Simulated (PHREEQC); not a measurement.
Solution (75 °C): 2.7 mmol/kgw SrCl2, 8.7 mmol/kgw CO2 and 11 mmol/kgw MgSO4. Closed to the air; pH follows from the charge balance.

The numbers come from PHREEQC with the ion-association model, phreeqc.dat.

| quantity | before | after |
|---|---|---|
| pH | 4.30 | 6.20 |
| ionic strength (mol/kgw) | 0.0280 | 0.0279 |
| Mg+2 (mol/kgw) | 0.00575 | 0.00573 |
| MgSO4 (mol/kgw) | 0.00524 | 0.00526 |
| SO4-2 (mol/kgw) | 0.00492 | 0.00494 |
| HSO4- (mol/kgw) | 5.17e-5 | 6.45e-7 |

Problem. Which change was made?
(A) MgSO4 from 0.011 to 0.0055 mol/kgw
(B) CO2 left out
(C) SrCl2 replaced by FeCl2 at the same molality
(D) MgSO4 from 0.011 to 0.0121 mol/kgw
(E) SrCl2 from 0.0027 to 0.00135 mol/kgw

Solution. B, CO2 left out

No solid was allowed to form. Some of these states are supersaturated (in Celestite, for instance). Constants without temperature data keep their 25 °C values here.
